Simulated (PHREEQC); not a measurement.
1.8 mol of Quartz (SiO2) reacts with 1 kg of water holding 0.00032 mol NaCl at 25 °C by the database's rate law, with 0.57 m² per mol, salt factor 1.5. Oxygen alone is held at its pressure in air (log pO2 = -0.68). No CO2 enters from the air. The run lets Halite precipitate or redissolve, and no other solid.

Base run: PHREEQC, ion-association model, phreeqc.dat. Each further column changes one thing. The table gives dissolved Si (mol/kgw).

```tsv
time (s)	base	surface area ten times larger	temperature from 25 to 40 °C
250000	7.82e-9	7.81e-8	4.45e-8
750000	2.35e-8	2.34e-7	1.33e-7
1250000	3.91e-8	3.90e-7	2.22e-7
1750000	5.47e-8	5.46e-7	3.11e-7
2250000	7.03e-8	7.01e-7	4.00e-7
2500000	7.81e-8	7.79e-7	4.44e-7
3000000	9.38e-8	9.34e-7	5.33e-7
3500000	1.09e-7	1.09e-6	6.22e-7
4000000	1.25e-7	1.24e-6	7.10e-7
```

 Constants without temperature data keep their 25 °C values here.
